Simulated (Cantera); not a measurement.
What does this Cantera script print?

```python
import numpy as np
import cantera as ct

gas_names = """
    C CCL CCL2 CCL3 CCL4 CH CHCL CHCL3 CH2 CH2CL2 CH3 CH3CL CH4 C2 C2CL2 C2CL4 C2CL6 C2H C2HCL
    C2H2,acetylene C2H2,vinylidene C2H3,vinyl C2H4 C2H5 C2H6 C3 C3H3,propargyl C3H4,allene C3H4,propyne
    C3H4,cyclo- C3H5,allyl C3H6,propylene C3H6,cyclo- C3H7,n-propyl C3H7,i-propyl C3H8 C4 C4H2
    C4H4,1,3-cyclo- C4H6,butadiene C4H6,2-butyne C4H6,cyclo- C4H8,1-butene C4H8,cis2-buten
    C4H8,tr2-butene C4H8,isobutene C4H8,cyclo- C4H9,n-butyl C4H9,i-butyl C4H9,s-butyl C4H9,t-butyl
    C4H10,isobutane C4H10,n-butane C5 C5H6,1,3cyclo- C5H8,cyclo- C5H10,1-pentene C5H10,cyclo-
    C5H11,pentyl C5H11,t-pentyl C5H12,n-pentane C5H12,i-pentane CH3C(CH3)2CH3 C6H2 C6H5,phenyl C6H6
    C6H10,cyclo- C6H12,1-hexene C6H12,cyclo- C6H13,n-hexyl C7H7,benzyl C7H8 C7H14,1-heptene
    C7H15,n-heptyl C7H16,n-heptane C8H8,styrene C8H10,ethylbenz C8H16,1-octene C8H17,n-octyl
    C8H18,isooctane C8H18,n-octane C9H19,n-nonyl C10H8,naphthale C10H21,n-decyl C12H9,o-bipheny
    C12H10,bipheny CL CL2 H HCL H2 Si SiC SiC2 SiC4H12 SiCL SiCL2 SiCL3 SiCL4 SiH SiHCL3 SiH2 SiH2CL2
    SiH3 SiH3CL SiH4 Si2 Si2C Si3
""".split()
cond_names = """
    C(gr) C6H6(L) C7H8(L) C8H18(L),n-octa Si(cr) Si(L) SiC(b)
""".split()


def load(file, names, dense=False):
    # The tables refer to 1 bar. Condensed volumes are neglected.
    table = {s.name: s for s in ct.Species.list_from_file(file)}
    out = []
    for n in names:
        d = dict(table[n].input_data)
        d["thermo"] = dict(d["thermo"], **{"reference-pressure": 1e5})
        if dense:
            d["equation-of-state"] = {"model": "constant-volume", "density": "1e6 g/cm^3"}
        out.append(ct.Species.from_dict(d))
    return out


gas = ct.Solution(thermo="ideal-gas", species=load("nasa_gas.yaml", gas_names))
cond = {s.name: ct.Solution(thermo="fixed-stoichiometry", species=[s], name=s.name)
        for s in load("nasa_condensed.yaml", cond_names, dense=True)}
atoms = {
    '(CH3)2SiCl2': {'C': 2, 'H': 6, 'Si': 1, 'CL': 2},
    'C3H8': {'C': 3, 'H': 8},
    'H2': {'H': 2},
}
top_T = {'C(gr)': 4500, 'SiC(b)': 3050}  # K; cautious upper limits of use, not melting points


def equilibrate(T, P, feed):
    n = {}
    for name, mol in feed.items():
        for a, k in atoms[name].items():
            n[a] = n.get(a, 0.0) + k * mol
    gas.TPX = T, P, n
    mass = sum(n.values()) * gas.mean_molecular_weight
    gas.equilibrate("TP")
    valid = [c for c in cond.values() if c.min_temp <= T <= top_T.get(c.name, c.max_temp)]
    mix = ct.Mixture([(gas, mass / gas.mean_molecular_weight)] + [(c, 0.0) for c in valid])
    mix.T, mix.P = T, P
    mix.equilibrate("TP", solver="vcs", rtol=1e-11, max_steps=5000)
    return mix


results = []
feed = {'(CH3)2SiCl2': 1, 'C3H8': 0.21, 'H2': 1100}  # mol
T = 2473.15  # K
P = 2600  # Pa
mix = equilibrate(T, P, feed)
results.append((T, P, feed, dict(zip(mix.species_names, mix.species_moles))))
x = sorted(zip(gas.X, gas.species_names), reverse=True)
print(f"T = {T:g} K  P = {P:g} Pa  gas = {mix.phase_moles(0):.4g} mol")
print("   x: " + "  ".join(f"{s} {v:.3e}" for v, s in x if v > 1e-05))
print("   condensed (mol): " + ("  ".join(f"{mix.phase(i).name} {mix.phase_moles(i):.4g}"
      for i in range(1, mix.n_phases) if mix.phase_moles(i) > 1e-12) or "none"))
```

Result:

```
T = 2473.15 K  P = 2600 Pa  gas = 1182 mol
   x: H2 8.675e-01  H 1.289e-01  HCL 1.530e-03  C2H2,acetylene 1.071e-03  Si 7.823e-04  CL 1.610e-04  SiH 3.235e-05  SiC2 2.401e-05  C2H 1.079e-05
   condensed (mol): none
```

These are equilibrium values from Cantera (NASA tables, ideal gas, pure condensed phases), not measurements of a reactor. The feed counts by its element totals alone.
